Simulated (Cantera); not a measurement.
What does this Cantera script print?

```python
import numpy as np
import cantera as ct

gas_names = """
    N Hg OH NH3
""".split()
cond_names = """
    HgO(s)
""".split()


def load(file, names, dense=False):
    # The tables refer to 1 bar. Condensed volumes are neglected.
    table = {s.name: s for s in ct.Species.list_from_file(file)}
    out = []
    for n in names:
        d = dict(table[n].input_data)
        d["thermo"] = dict(d["thermo"], **{"reference-pressure": 1e5})
        if dense:
            d["equation-of-state"] = {"model": "constant-volume", "density": "1e6 g/cm^3"}
        out.append(ct.Species.from_dict(d))
    return out


species = {s.name: s for s in load("nasa_gas.yaml", gas_names) + load("nasa_condensed.yaml", cond_names)}
# Each term lists the table entries of one substance; the one whose range holds T is used.
reactions = {
    'N(g) + 3 Hg(g) + 3 OH(g) = 3 HgO + NH3(g)':
        [(-1, ['N']), (-3, ['Hg']), (-3, ['OH']), (3, ['HgO(s)']), (1, ['NH3'])],
}


def pick(names, T):
    return next(species[n] for n in names if species[n].thermo.min_temp <= T <= species[n].thermo.max_temp)


results = []
for label, terms in reactions.items():
    print(label)
    print("     T/K   dH/kJ  dS/(J/K)   dG/kJ   log10 K")
    for T in [475, 550, 625, 700, 775, 850, 925, 1000]:
        used = [(nu, pick(names, T)) for nu, names in terms]
        dH = sum(nu * s.thermo.h(T) for nu, s in used) / 1e6
        dS = sum(nu * s.thermo.s(T) for nu, s in used) / 1e3
        dG = dH - T * dS / 1e3
        logK = -dG * 1e6 / (ct.gas_constant * T * np.log(10))
        results.append((label, T, dH, dS, dG, logK, [s.name for _, s in used]))
        print(f"{T:8g} {dH:8.1f} {dS:8.1f} {dG:8.1f} {logK:8.2f}")
```

Result:

```
N(g) + 3 Hg(g) + 3 OH(g) = 3 HgO + NH3(g)
     T/K   dH/kJ  dS/(J/K)   dG/kJ   log10 K
     475  -1091.5   -822.0   -701.1    77.09
     550  -1089.5   -818.1   -639.6    60.74
     625  -1086.9   -813.7   -578.4    48.34
     700  -1083.8   -809.0   -517.5    38.62
     775  -1080.3   -804.2   -457.0    30.80
     850  -1076.4   -799.5   -396.9    24.39
     925  -1072.3   -794.8   -337.1    19.04
    1000  -1068.0   -790.3   -277.6    14.50
```

Cantera with NASA thermochemical tables; ideal gases at 1 bar, condensed phases pure. Condensed species are held in their standard states even where they would react or evaporate.
